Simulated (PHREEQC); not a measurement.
PHREEQC input (ion-association model, wateq4f.dat):

```
SOLUTION 1
  temp 25
  units mol/kgw
  pH 7 charge
  S(6) 0.041
  Na 0.069
  C(4) 0.014
  F 0.0011
  N(-3) 0.0011
END
```

Output (species under 1e-12 mol/kgw left out):

```
Initial solution 1.

-----------------------------Solution composition------------------------------

	Elements           Molality       Moles

	C(4)              1.400e-02   1.400e-02
	F                 1.100e-03   1.100e-03
	N(-3)             1.100e-03   1.100e-03
	Na                6.900e-02   6.900e-02
	S(6)              4.100e-02   4.100e-02

----------------------------Description of solution----------------------------

                                       pH  =   2.339      Charge balance
                                       pe  =   4.000
                        Activity of water  =   0.998
                 Ionic strength (mol/kgw)  =   1.025e-01
                       Mass of water (kg)  =   1.000e+00
                 Total alkalinity (eq/kg)  =  -1.300e-02
                       Total CO2 (mol/kg)  =   1.400e-02
                       Temperature (°C)  =  25.00
                  Electrical balance (eq)  =  -1.860e-15
 Percent error, 100*(Cat-|An|)/(Cat+|An|)  =  -0.00
                               Iterations  =   8
                                  Total H  = 1.110298e+02
                                  Total O  = 5.569822e+01

----------------------------Distribution of species----------------------------

                                               Log       Log       Log    mole V
   Species          Molality    Activity  Molality  Activity     Gamma  cm³/mol

   H+              5.563e-03   4.586e-03    -2.255    -2.339    -0.084      0.00
   OH-             2.867e-12   2.178e-12   -11.543   -11.662    -0.119     (0)
   H2O             5.551e+01   9.978e-01     1.744    -0.001     0.000     18.07
C(4)          1.400e-02
   CO2             1.400e-02   1.433e-02    -1.854    -1.844     0.010     (0)
   HCO3-           1.763e-06   1.387e-06    -5.754    -5.858    -0.104     (0)
   NaHCO3          3.887e-08   3.980e-08    -7.410    -7.400     0.010     (0)
F             1.100e-03
   HF              9.117e-04   9.335e-04    -3.040    -3.030     0.010     (0)
   F-              1.787e-04   1.357e-04    -3.748    -3.867    -0.119     (0)
   NaF             3.892e-06   3.985e-06    -5.410    -5.400     0.010     (0)
   H2F2            2.218e-06   2.271e-06    -5.654    -5.644     0.010     (0)
   HF2-            6.399e-07   4.862e-07    -6.194    -6.313    -0.119     (0)
N(-3)         1.100e-03
   NH4+            9.601e-04   7.487e-04    -3.018    -3.126    -0.108     (0)
   NH4SO4-         1.399e-04   1.093e-04    -3.854    -3.961    -0.107     (0)
   NH3             9.304e-11   9.304e-11   -10.031   -10.031     0.000     (0)
Na            6.900e-02
   Na+             6.531e-02   5.102e-02    -1.185    -1.292    -0.107     (0)
   NaSO4-          3.683e-03   2.898e-03    -2.434    -2.538    -0.104     (0)
   NaF             3.892e-06   3.985e-06    -5.410    -5.400     0.010     (0)
   NaHCO3          3.887e-08   3.980e-08    -7.410    -7.400     0.010     (0)
S(6)          4.100e-02
   SO4-2           3.065e-02   1.133e-02    -1.514    -1.946    -0.432     (0)
   HSO4-           6.522e-03   5.053e-03    -2.186    -2.296    -0.111     (0)
   NaSO4-          3.683e-03   2.898e-03    -2.434    -2.538    -0.104     (0)
   NH4SO4-         1.399e-04   1.093e-04    -3.854    -3.961    -0.107     (0)

------------------------------Saturation indices-------------------------------

  Phase               SI** log IAP   log K(298 K,   1 atm)

  CO2(g)           -0.38     -1.84   -1.47  CO2
  H2(g)           -12.68    -15.83   -3.15  H2
  H2O(g)           -1.51     -0.00    1.51  H2O
  Mirabilite       -3.43     -4.54   -1.11  Na2SO4:10H2O
  Nahcolite        -6.60     -7.15   -0.55  NaHCO3
  Natron          -15.13    -16.44   -1.31  Na2CO3:10H2O
  NH3(g)          -11.80    -10.03    1.77  NH3
  O2(g)           -57.84    -60.73   -2.89  O2
  Thenardite       -4.35     -4.53   -0.18  Na2SO4
  Thermonatrite   -16.56    -16.43    0.12  Na2CO3:H2O
  Trona           -22.79    -23.58   -0.80  NaHCO3:Na2CO3:2H2O

**For a gas, SI = log10(fugacity). Fugacity = pressure * phi / 1 atm.
  For ideal gases, phi = 1.
```

No solid was allowed to form. Rows of some solids may be left out of the saturation table. The pe isn't typed and stays at its default of 4, so the indices of metals, sulfur and redox gases mean little.
